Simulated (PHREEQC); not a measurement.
0.14 g of hydrous ferric oxide (600 m²/g; 0.2 weak and 0.005 strong sites per Fe, Dzombak-Morel constants, diffuse double layer) in 1 kg of water with 0.3 mol/kgw of an inert sodium salt, at 25 °C; the pH is set by adding NaOH or the inert anion's acid. Oxygen is held at 0.21 atm. No CO2 enters from the air. Precipitation was switched off in this run.

Base run: PHREEQC, ion-association model, wateq4f.dat. Each further column changes one thing. The table gives surface potential ψ (mV).

| pH | base | background salt from 0.3 to 0.03 mol/kgw | oxide from 0.14 to 0.7 g/kgw | 0.00024 mol/kgw CdCl2 added |
|---|---|---|---|---|
| 3 | 126 | 181 | 125 | 125 |
| 4.33 | 120 | 161 | 120 | 120 |
| 5 | 110 | 141 | 110 | 110 |
| 5.67 | 93 | 117 | 93 | 93 |
| 7 | 46 | 57 | 46 | 52 |
| 8.33 | -9 | -12 | -9 | 39 |
| 9 | -38 | -46 | -38 | 36 |
| 9.67 | -64 | -79 | -64 | 33 |
| 11 | -105 | -133 | -105 | 5 |

The oxide is taken as insoluble; below pH 4 it would dissolve. In at least one series the solution becomes supersaturated in solids that the run did not let form, among them Cd(OH)2.
